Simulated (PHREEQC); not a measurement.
PHREEQC input (ion-association model, wateq4f.dat):

```
SOLUTION 1
  temp 50
  units mmol/kgw
  pH 7 charge
  F 5.791
  Cs 0.051
  Si 0.44
  N(-3) 0.88
END
```

Output (species under 1e-08 mol/kgw left out):

```
Initial solution 1.

-----------------------------Solution composition------------------------------

	Elements           Molality       Moles

	Cs                5.100e-05   5.100e-05
	F                 5.791e-03   5.791e-03
	N(-3)             8.800e-04   8.800e-04
	Si                4.400e-04   4.400e-04

----------------------------Description of solution----------------------------

                                       pH  =   3.039      Charge balance
                                       pe  =   4.000
                        Activity of water  =   1.000
                 Ionic strength (mol/kgw)  =   2.111e-03
                       Mass of water (kg)  =   1.000e+00
                 Total alkalinity (eq/kg)  =  -4.860e-03
                       Temperature (°C)  =  50.00
                  Electrical balance (eq)  =   3.679e-16
 Percent error, 100*(Cat-|An|)/(Cat+|An|)  =   0.00
                               Iterations  =  15
                                  Total H  = 1.110208e+02
                                  Total O  = 5.550710e+01

----------------------------Distribution of species----------------------------

                                               Log       Log       Log    mole V
   Species          Molality    Activity  Molality  Activity     Gamma  cm³/mol

   H+              9.607e-04   9.141e-04    -3.017    -3.039    -0.022      0.00
   H2O             5.551e+01   9.999e-01     1.744    -0.000     0.000     18.23
Cs            5.100e-05
   Cs+             5.100e-05   4.835e-05    -4.292    -4.316    -0.023     (0)
F             5.791e-03
   HF              2.987e-03   2.989e-03    -2.525    -2.525     0.000     (0)
   F-              1.435e-03   1.360e-03    -2.843    -2.866    -0.023     (0)
   SiF6-2          2.189e-04   1.774e-04    -3.660    -3.751    -0.091     (0)
   HF2-            1.860e-05   1.763e-05    -4.730    -4.754    -0.023     (0)
   H2F2            9.059e-06   9.063e-06    -5.043    -5.043     0.000     (0)
N(-3)         8.800e-04
   NH4+            8.800e-04   8.343e-04    -3.056    -3.079    -0.023     (0)
Si            4.400e-04
   H4SiO4          2.211e-04   2.212e-04    -3.655    -3.655     0.000     (0)
   SiF6-2          2.189e-04   1.774e-04    -3.660    -3.751    -0.091     (0)

------------------------------Saturation indices-------------------------------

  Phase               SI** log IAP   log K(323 K,   1 atm)

  Chalcedony       -0.37     -3.66   -3.28  SiO2
  Cristobalite     -0.38     -3.66   -3.28  SiO2
  H2(g)           -14.08    -17.33   -3.25  H2
  H2O(g)           -0.91     -0.00    0.91  H2O
  NH3(g)           -9.89     -8.58    1.31  NH3
  O2(g)           -47.25    -50.28   -3.03  O2
  Quartz           -0.01     -3.66   -3.64  SiO2
  Silicagel        -0.89     -3.66   -2.77  SiO2
  SiO2(a)          -1.13     -3.66   -2.52  SiO2

**For a gas, SI = log10(fugacity). Fugacity = pressure * phi / 1 atm.
  For ideal gases, phi = 1.
```

Precipitation was switched off in this run. At this temperature some constants are extrapolated from 25 °C, and those without enthalpy data are left unchanged. SiF6-2 is the database's only silicon fluoride. Rows of some solids may be left out of the saturation table. The pe isn't typed and stays at its default of 4, so the indices of metals, sulfur and redox gases mean little. Solids whose constants lack an enthalpy keep their 25 °C log K in the table.
